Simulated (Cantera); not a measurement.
A Cantera script and what it prints.

```python
import numpy as np
import cantera as ct

gas_names = """
    CL H2O2
""".split()
cond_names = """
    CsOH(a) CsOH(b) CsOH(c) CsOH(L) CsCL(a) CsCL(b) CsCL(L)
""".split()


def load(file, names, dense=False):
    # The tables refer to 1 bar. Condensed volumes are neglected.
    table = {s.name: s for s in ct.Species.list_from_file(file)}
    out = []
    for n in names:
        d = dict(table[n].input_data)
        d["thermo"] = dict(d["thermo"], **{"reference-pressure": 1e5})
        if dense:
            d["equation-of-state"] = {"model": "constant-volume", "density": "1e6 g/cm^3"}
        out.append(ct.Species.from_dict(d))
    return out


species = {s.name: s for s in load("nasa_gas.yaml", gas_names) + load("nasa_condensed.yaml", cond_names)}
# Each term lists the table entries of one substance; the one whose range holds T is used.
reactions = {
    '2 CsOH + 2 Cl(g) = H2O2(g) + 2 CsCl':
        [(-2, ['CsOH(a)', 'CsOH(b)', 'CsOH(c)', 'CsOH(L)']), (-2, ['CL']), (1, ['H2O2']), (2, ['CsCL(a)', 'CsCL(b)', 'CsCL(L)'])],
}


def pick(names, T):
    return next(species[n] for n in names if species[n].thermo.min_temp <= T <= species[n].thermo.max_temp)


results = []
for label, terms in reactions.items():
    print(label)
    print("     T/K   dH/kJ  dS/(J/K)   dG/kJ   log10 K")
    for T in [300, 673, 723, 773, 823, 873, 923]:
        used = [(nu, pick(names, T)) for nu, names in terms]
        dH = sum(nu * s.thermo.h(T) for nu, s in used) / 1e6
        dS = sum(nu * s.thermo.s(T) for nu, s in used) / 1e3
        dG = dH - T * dS / 1e3
        logK = -dG * 1e6 / (ct.gas_constant * T * np.log(10))
        results.append((label, T, dH, dS, dG, logK, [s.name for _, s in used]))
        print(f"{T:8g} {dH:8.1f} {dS:8.1f} {dG:8.1f} {logK:8.2f}")
```

Result:

```
2 CsOH + 2 Cl(g) = H2O2(g) + 2 CsCl
     T/K   dH/kJ  dS/(J/K)   dG/kJ   log10 K
     300   -431.2    -91.2   -403.9    70.32
     673   -469.8   -169.3   -355.9    27.62
     723   -471.3   -171.5   -347.4    25.09
     773   -465.1   -163.0   -339.0    22.91
     823   -466.2   -164.4   -330.9    21.00
     873   -467.2   -165.6   -322.6    19.30
     923   -436.2   -131.9   -314.5    17.80
```

Standard-state values (1 bar) from the NASA 1993 polynomials, evaluated with Cantera. Condensed species are held in their standard states even where they would react or evaporate.
